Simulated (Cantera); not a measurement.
Charge: 1 mol CH3OH, 0.015 mol NH3, held at 100000 Pa.

Equilibrium computed with Cantera from the NASA thermochemical tables; the gas is ideal and each condensed phase is pure. Candidate condensed phases: C, C6H6, C7H8, C8H18, H2O; 136 gas species. Equilibrium is a limit: real reactors are often held back by kinetics, nucleation or transport.

### Question
Which condensed phases are stable at each of these points (T (°C)): 427, 627, 827, 1027, 1227, 1427, 1627, 1827, 2027, 2227?

### Answer
```
T (°C)  condensed phases  C condensed (%)
------  ----------------  ---------------
427          C(graphite)             31.3
627          C(graphite)             33.3
827          C(graphite)              3.3
1027            gas only              0.0
1227            gas only              0.0
1427            gas only              0.0
1627            gas only              0.0
1827            gas only              0.0
2027            gas only              0.0
2227            gas only              0.0
```

From 427 °C to 827 °C the condensed part is C(graphite). From 1027 °C to 2227 °C nothing is condensed.
